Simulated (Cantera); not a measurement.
A closed system holds: 1 mol SiC, 0.1 mol CO2, 790 mol N2, held at 2198 K and 1 atm.

Method: chemical equilibrium by Gibbs-energy minimisation in Cantera with the NASA 1993 tables (ideal gas, pure condensed phases). Candidate condensed phases: C, Si, SiC, SiO2, Si2N2O, Si3N4; 34 gas species. The tables' values for SiN are old estimates; treat these amounts as uncertain. Equilibrium is a limit: real reactors are often held back by kinetics, nucleation or transport.

Base state: N2 1.000, CO 0.000238, Si 8.01e-5, SiO 1.49e-5, SiN 1.37e-5 (mole fractions); condensed: SiC(s).

Question: What changes in the equilibrium state with this change: temperature from 2198 K to 1075 K?

Answer: 
```csv
species,before,after
N2,1.000,1.00
CO,0.000238,2.62e-9
Si,8.01e-5,<1e-9
SiO,1.49e-5,<1e-9
SiN,1.37e-5,<1e-9
"SiC(s), mol",0.900,0
"C(graphite), mol",0,1.10
"Si2N2O(s), mol",0,0.200
"Si3N4(s), mol",0,0.200
```
N2 is the only nitrogen source here; it is nearly inert below about 1500 K, so the nitride shown seldom forms there in practice. Mutual solubility and eutectic melting of coexisting phases are not modelled.

Question: What changes in the equilibrium state with this change: pressure from 1 atm to 9.75 Torr?

Answer: 
| species | before | after |
|---|---|---|
| N2 | 1.000 | 0.998 |
| Si | 8.01e-5 | 0.00109 |
| CO | 0.000238 | 0.000251 |
| SiC2 | 1.73e-6 | 0.000104 |
| CN | 2.79e-6 | 5.18e-5 |
| SiO | 1.49e-5 | 1.30e-6 |
| Si2C | 4.67e-6 | 2.32e-5 |
| SiN | 1.37e-5 | 2.10e-5 |
| SiC(s), mol | 0.900 | 0 |
| C(graphite), mol | 0 | 0.661 |
